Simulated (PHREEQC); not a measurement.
PHREEQC input (ion-association model, wateq4f.dat):

```
SOLUTION 1
  temp 25
  units mol/kgw
  pH 7 charge
  S(6) 0.0038
  Cu(2) 0.0038
  Cl 0.248
  K 0.018
END
```

Output (species under 1e-12 mol/kgw left out):

```
Initial solution 1.

-----------------------------Solution composition------------------------------

	Elements           Molality       Moles

	Cl                2.480e-01   2.480e-01
	Cu(2)             3.800e-03   3.800e-03
	K                 1.800e-02   1.800e-02
	S(6)              3.800e-03   3.800e-03

----------------------------Description of solution----------------------------

                                       pH  =   0.748      Charge balance
                                       pe  =   4.000
                        Activity of water  =   0.992
                 Ionic strength (mol/kgw)  =   2.552e-01
                       Mass of water (kg)  =   1.000e+00
                 Total alkalinity (eq/kg)  =  -2.300e-01
                       Temperature (°C)  =  25.00
                  Electrical balance (eq)  =  -1.101e-11
 Percent error, 100*(Cat-|An|)/(Cat+|An|)  =  -0.00
                               Iterations  =   8
                                  Total H  = 1.112424e+02
                                  Total O  = 5.552142e+01

----------------------------Distribution of species----------------------------

                                               Log       Log       Log    mole V
   Species          Molality    Activity  Molality  Activity     Gamma  cm³/mol

   H+              2.267e-01   1.787e-01    -0.644    -0.748    -0.103      0.00
   H2O             5.551e+01   9.915e-01     1.744    -0.004     0.000     18.07
Cl            2.480e-01
   Cl-             2.473e-01   1.714e-01    -0.607    -0.766    -0.159     (0)
   CuCl+           6.247e-04   4.373e-04    -3.204    -3.359    -0.155     (0)
   CuCl2           3.796e-05   4.026e-05    -4.421    -4.395     0.026     (0)
   CuCl3-          3.498e-08   2.449e-08    -7.456    -7.611    -0.155     (0)
   CuCl4-2         7.696e-11   2.104e-11   -10.114   -10.677    -0.563     (0)
Cu(2)         3.800e-03
   Cu+2            3.113e-03   9.479e-04    -2.507    -3.023    -0.516     (0)
   CuCl+           6.247e-04   4.373e-04    -3.204    -3.359    -0.155     (0)
   CuCl2           3.796e-05   4.026e-05    -4.421    -4.395     0.026     (0)
   CuSO4           2.437e-05   2.585e-05    -4.613    -4.588     0.026     (0)
   CuCl3-          3.498e-08   2.449e-08    -7.456    -7.611    -0.155     (0)
   CuCl4-2         7.696e-11   2.104e-11   -10.114   -10.677    -0.563     (0)
   CuOH+           7.511e-11   5.258e-11   -10.124   -10.279    -0.155     (0)
K             1.800e-02
   K+              1.798e-02   1.247e-02    -1.745    -1.904    -0.159     (0)
   KSO4-           1.600e-05   1.170e-05    -4.796    -4.932    -0.136     (0)
S(6)          3.800e-03
   HSO4-           3.259e-03   2.321e-03    -2.487    -2.634    -0.148     (0)
   SO4-2           5.002e-04   1.336e-04    -3.301    -3.874    -0.573     (0)
   CuSO4           2.437e-05   2.585e-05    -4.613    -4.588     0.026     (0)
   KSO4-           1.600e-05   1.170e-05    -4.796    -4.932    -0.136     (0)

------------------------------Saturation indices-------------------------------

  Phase               SI** log IAP   log K(298 K,   1 atm)

  Antlerite       -18.26     -9.97    8.29  Cu3(OH)4SO4
  Atacamite       -11.92     -4.58    7.34  Cu2(OH)3Cl
  Brochantite     -26.84    -11.50   15.34  Cu4(OH)6SO4
  Chalcanthite     -4.28     -6.92   -2.64  CuSO4:5H2O
  Cu(OH)2         -10.18     -1.54    8.64  Cu(OH)2
  CuOCuSO4        -19.96     -8.43   11.53  CuO:CuSO4
  CuSO4            -9.91     -6.90    3.01  CuSO4
  H2(g)            -9.50    -12.65   -3.15  H2
  H2O(g)           -1.51     -0.00    1.51  H2O
  Langite         -28.30    -11.51   16.79  Cu4(OH)6SO4:H2O
  Melanothallite   -8.29     -4.56    3.73  CuCl2
  O2(g)           -64.20    -67.10   -2.89  O2
  Tenorite         -9.15     -1.53    7.62  CuO

**For a gas, SI = log10(fugacity). Fugacity = pressure * phi / 1 atm.
  For ideal gases, phi = 1.
```

Precipitation was switched off in this run. Rows of some solids may be left out of the saturation table. The pe isn't typed and stays at its default of 4, so the indices of metals, sulfur and redox gases mean little.
